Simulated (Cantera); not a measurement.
A freely propagating, adiabatic, planar premixed flame of 14.0 % CH4, 20.0 % O2, 66.0 % N2, unburnt at 325 K and 6.50 bar; mixture-averaged transport, grid criteria slope 0.08 and curve 0.16, no radiation.

Detailed kinetics in Cantera: GRI-Mech 3.0 (53 species, 325 reactions). Burning velocities carry a grid error of a few per cent, more on coarse grids.

x: mole fraction of selected species; z is measured from the peak of heat release.

```json
[
 {"z (mm)": "-0.621", "T (K)": "325", "u (m/s)": "0.121", "x CH4": "0.140", "x O2": "0.200", "x H2O": "4.54e-5", "x CH2CO": "<1e-8", "x H2O2": "2.56e-8", "x H": "<1e-8"},
 {"z (mm)": "-0.414", "T (K)": "329", "u (m/s)": "0.123", "x CH4": "0.139", "x O2": "0.199", "x H2O": "0.000568", "x CH2CO": "7.37e-8", "x H2O2": "3.75e-7", "x H": "<1e-8"},
 {"z (mm)": "-0.310", "T (K)": "354", "u (m/s)": "0.134", "x CH4": "0.136", "x O2": "0.196", "x H2O": "[?]", "x CH2CO": "[?]", "x H2O2": "[?]", "x H": "<1e-8"},
 {"z (mm)": "-0.207", "T (K)": "508", "u (m/s)": "0.194", "x CH4": "0.124", "x O2": "0.184", "x H2O": "0.0229", "x CH2CO": "1.82e-5", "x H2O2": "2.02e-5", "x H": "<1e-8"},
 {"z (mm)": "-0.103", "T (K)": "1058", "u (m/s)": "0.414", "x CH4": "0.0835", "x O2": "0.130", "x H2O": "0.0891", "x CH2CO": "0.000189", "x H2O2": "6.64e-5", "x H": "1.61e-6"},
 {"z (mm)": "-0.0517", "T (K)": "1488", "u (m/s)": "0.590", "x CH4": "0.0490", "x O2": "0.0804", "x H2O": "0.140", "x CH2CO": "0.000438", "x H2O2": "1.30e-5", "x H": "4.27e-5"},
 {"z (mm)": "0", "T (K)": "1872", "u (m/s)": "0.751", "x CH4": "0.0178", "x O2": "0.0311", "x H2O": "0.184", "x CH2CO": "0.000424", "x H2O2": "2.69e-6", "x H": "0.000370"},
 {"z (mm)": "0.0517", "T (K)": "2048", "u (m/s)": "0.823", "x CH4": "[?]", "x O2": "[?]", "x H2O": "0.201", "x CH2CO": "[?]", "x H2O2": "[?]", "x H": "[?]"},
 {"z (mm)": "0.103", "T (K)": "2100", "u (m/s)": "0.844", "x CH4": "0.00326", "x O2": "0.00243", "x H2O": "0.203", "x CH2CO": "4.48e-5", "x H2O2": "1.63e-7", "x H": "0.000623"},
 {"z (mm)": "0.207", "T (K)": "2121", "u (m/s)": "0.852", "x CH4": "0.00187", "x O2": "0.000333", "x H2O": "0.201", "x CH2CO": "1.44e-5", "x H2O2": "1.81e-8", "x H": "0.000434"},
 {"z (mm)": "0.414", "T (K)": "2122", "u (m/s)": "0.854", "x CH4": "0.00105", "x O2": "1.37e-5", "x H2O": "0.198", "x CH2CO": "6.17e-6", "x H2O2": "<1e-8", "x H": "0.000350"},
 {"z (mm)": "0.828", "T (K)": "2119", "u (m/s)": "0.853", "x CH4": "0.000473", "x O2": "6.10e-7", "x H2O": "0.196", "x CH2CO": "2.45e-6", "x H2O2": "<1e-8", "x H": "0.000341"},
 {"z (mm)": "1.66", "T (K)": "2116", "u (m/s)": "0.853", "x CH4": "0.000113", "x O2": "5.37e-7", "x H2O": "0.195", "x CH2CO": "4.52e-7", "x H2O2": "<1e-8", "x H": "0.000340"}
]
```

Question: Some entries are withheld; supply them.

Answer: 
- -0.310, x H2O: 0.00370
- -0.310, x CH2CO: 1.14e-6
- -0.310, x H2O2: 2.84e-6
- 0.0517, x CH4: 0.00607
- 0.0517, x O2: 0.00840
- 0.0517, x CH2CO: 0.000125
- 0.0517, x H2O2: 6.78e-7
- 0.0517, x H: 0.000687
